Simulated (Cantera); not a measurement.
Charge: 1 mol c-C₄F₈, 0.035 mol Si, held at 2525 K and 0.760 bar.

Method: chemical equilibrium by Gibbs-energy minimisation in Cantera with the NASA 1993 tables (ideal gas, pure condensed phases). Candidate condensed phases: C, Si, SiC; 23 gas species. The feed counts by its element totals alone. The tables' values for C₂F₄, SiF₃ are old estimates; treat these amounts as uncertain. Gases not in the tables: C₂F₆ and larger saturated fluorocarbons. Equilibrium is a limit: real reactors are often held back by kinetics, nucleation or transport.

Base state: CF₄ 0.587, CF₂ 0.299, F 0.0641, CF₃ 0.0342, SiF₄ 0.0138, CF 0.00226, C₂F₄ 0.000111, C₂F₂ 3.38e-5 (mole fractions); condensed: C(graphite).

What changes in the equilibrium state with this change: temperature from 2525 K to 1223 K?


| species | before | after |
|---|---|---|
| CF₄ | 0.587 | 0.982 |
| SiF₄ | 0.0138 | 0.0175 |
| CF₃ | 0.0342 | 5.34e-7 |
| CF₂ | 0.299 | 2.99e-7 |
| F | 0.0641 | 7.71e-9 |
| CF | 0.00226 | <1e-9 |
| C₂F₄ | 0.000111 | <1e-9 |
| C₂F₂ | 3.38e-5 | <1e-9 |
| SiF₃ | 1.73e-5 | <1e-9 |
| C(graphite), mol | 1.67 | 2.04 |
